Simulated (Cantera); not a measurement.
Predominance diagram of Cu at 1050 K against the partial pressures of O2 and H2O (log10, bar). Standard-state values (1 bar) from the NASA 1993 polynomials, evaluated with Cantera. Candidates: Cu(s), CuO(s), Cu(OH)2(s), Cu2O(s). Only these pure phases compete in this equilibrium. 

Q: Which phase is stable at these pairs, and which metal-bearing vapour leads over it? (-1.5, -5.9); (-29.5, -11.6); (-1.5, -4.7); (-16.2, -13.9); (-3, -5.9); (-7.4, 1); (0, -2.4)

A: 
```
log p(O2)  log p(H2O)    phase  chief vapour  log p (bar)
---------  ----------  -------  ------------  -----------
-1.5             -5.9   CuO(s)            Cu        -12.3
-29.5           -11.6    Cu(s)            Cu        -10.0
-1.5             -4.7   CuO(s)            Cu        -12.3
-16.2           -13.9    Cu(s)            Cu        -10.0
-3               -5.9   CuO(s)            Cu        -11.6
-7.4                1  Cu2O(s)            Cu        -10.4
0                -2.4   CuO(s)            Cu        -13.1
```
